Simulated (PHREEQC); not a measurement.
Predominance of Cd at 25 °C: total Cd 1e-06 mol/kgw, S(6) 0.0043, C(4) 0.00048, in an inert sodium salt; pH is set by adding NaOH or an inert acid, and the ionic strength runs from 0.11 to 0.26 mol/kgw over the map. No CO2 enters from the air. The second axis is pe, inside the stability field of water, with full redox equilibrium; C(-4) is shut off. The run lets Cd(OH)2, Otavite, Greenockite, CdMetal precipitate or redissolve, and no other solid.  Each point names the form that holds most of the Cd.

All values are PHREEQC results (ion-association model, wateq4f.dat), not measurements.

Problem. At pe = -1, how does the predominant form change with pH (grid from 2 to 13, step 1)?

Solution. Greenockite (solid) at pH 2 to 5; Cd+2 at pH 6 to 8; Otavite (solid) at pH 9 to 10; Cd(OH)2 (solid) at pH 11 to 13.

Phases and species missing from the database can't appear, and slow reactions may keep a real system off this map.
